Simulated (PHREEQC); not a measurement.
Make-up at 20 °C: 0.085 mol NaHCO3, 7.9e-05 mol Na2HPO4 and 6.2e-05 mol NaCl per kg of water. Closed to the air; pH follows from the charge balance.

Computed with PHREEQC (ion-association model, wateq4f.dat).

```tsv
quantity	before	after
pH	8.10	7.84
ionic strength (mol/kgw)	0.0834	0.0827
Na+ (mol/kgw)	0.0825	0.0819
HCO3- (mol/kgw)	0.0802	0.0792
NaHCO3 (mol/kgw)	0.00232	0.00224
CO2 (mol/kgw)	0.00122	0.00176
SI of Nahcolite (NaHCO3)	-1.78	-2.02
SI of Natron (Na2CO3:10H2O)	-4.34	-5.37
```

Name the change that produced these shifts.
A) diluted 100-fold with water
B) Na2HPO4 from 7.9e-05 to 0.000395 mol/kgw
C) temperature from 20 to 45 °C
D) temperature from 20 to 15 °C

C, temperature from 20 to 45 °C

No solid was allowed to form. H3PO4, which wateq4f.dat lacks, is added to it with the constant of phreeqc.dat. Away from 25 °C the constants follow the database's enthalpies or fits; those with neither stay at their 25 °C values.
